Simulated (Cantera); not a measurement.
Input (Python, Cantera):

```python
import numpy as np
import cantera as ct

gas = ct.Solution("gri30.yaml")
gas.TPX = 1623, 1000000, {'C2H4': 1, 'O2': 4, 'N2': 15}
reactor = ct.IdealGasConstPressureReactor(gas, energy="on", clone=False)
net = ct.ReactorNet([reactor])
net.rtol, net.atol = 1e-08, 1e-16
show = ['C2H4', 'O2', 'CH3', 'CH2O', 'H', 'CH2CO']
times = np.geomspace(8e-06, 0.8, 15)

steps = ct.SolutionArray(gas, extra=["t"])
rows = []
print(f"{'t/s':>10s}{'T/K':>9s}{'P/Pa':>11s}" + "".join(f"{s:>11s}" for s in show))
for t in times:
    while net.time < t:
        t_next = net.step()
        steps.append(gas.state, t=t_next)
    rows.append([np.interp(t, steps.t, y) for y in (steps.T, steps.P, *steps(*show).X.T)])
    print(f"{t:10.3e}{rows[-1][0]:9.1f}{rows[-1][1]:11.4g}" + "".join(f"{x:11.3e}" for x in rows[-1][2:]))
rate = np.gradient(steps.T, steps.t)
print("integrator steps:", len(steps.t))
if steps.T.max() > steps.T[0] + 200:
    print(f"time of steepest temperature rise: {steps.t[rate.argmax()]:.4e} s")
gas.TPX = 1623, 1000000, {'C2H4': 1, 'O2': 4, 'N2': 15}
gas.equilibrate("HP")
print(f"equilibrium (HP): T = {gas.T:.1f} K  " + "  ".join(f"{s} {gas[s].X[0]:.3e}" for s in show))
```

It prints:

```
       t/s      T/K       P/Pa       C2H4         O2        CH3       CH2O          H      CH2CO
 8.000e-06   2799.0      1e+06  5.209e-23  5.936e-02  1.562e-14  6.070e-10  4.787e-03  1.311e-16
 1.821e-05   2919.3      1e+06  1.962e-23  5.582e-02  1.159e-14  4.077e-10  2.623e-03  5.775e-17
 4.144e-05   2923.7      1e+06  1.871e-23  5.447e-02  1.140e-14  3.966e-10  2.495e-03  5.453e-17
 9.430e-05   2917.8      1e+06  1.874e-23  5.243e-02  1.132e-14  3.955e-10  2.446e-03  5.383e-17
 2.146e-04   2909.7      1e+06  1.877e-23  4.967e-02  1.121e-14  3.944e-10  2.381e-03  5.281e-17
 4.884e-04   2904.1      1e+06  1.881e-23  4.779e-02  1.114e-14  3.939e-10  2.338e-03  5.209e-17
 1.112e-03   2903.0      1e+06  1.882e-23  4.744e-02  1.113e-14  3.939e-10  2.330e-03  5.196e-17
 2.530e-03   2903.0      1e+06  1.882e-23  4.743e-02  1.113e-14  3.939e-10  2.330e-03  5.196e-17
 5.757e-03   2903.0      1e+06  1.882e-23  4.743e-02  1.113e-14  3.939e-10  2.330e-03  5.196e-17
 1.310e-02   2903.0      1e+06  1.882e-23  4.743e-02  1.113e-14  3.939e-10  2.330e-03  5.196e-17
 2.982e-02   2903.0      1e+06  1.882e-23  4.743e-02  1.113e-14  3.939e-10  2.330e-03  5.196e-17
 6.787e-02   2903.0      1e+06  1.882e-23  4.743e-02  1.113e-14  3.939e-10  2.330e-03  5.196e-17
 1.545e-01   2903.0      1e+06  1.882e-23  4.743e-02  1.113e-14  3.939e-10  2.330e-03  5.196e-17
 3.515e-01   2903.0      1e+06  1.882e-23  4.743e-02  1.113e-14  3.939e-10  2.330e-03  5.196e-17
 8.000e-01   2903.0      1e+06  1.882e-23  4.743e-02  1.113e-14  3.939e-10  2.330e-03  5.196e-17
integrator steps: 1700
time of steepest temperature rise: 3.2516e-06 s
equilibrium (HP): T = 2903.0 K  C2H4 2.167e-23  O2 4.743e-02  CH3 1.524e-14  CH2O 3.939e-10  H 2.330e-03  CH2CO 5.962e-17
```

Cantera simulation using GRI-Mech 3.0 (53 species, 325 reactions); the numbers are that mechanism's predictions, not measurements. GRI-Mech 3.0 was tuned for natural gas; its chemistry of ethylene as a main component is partial and can be far from experiment.
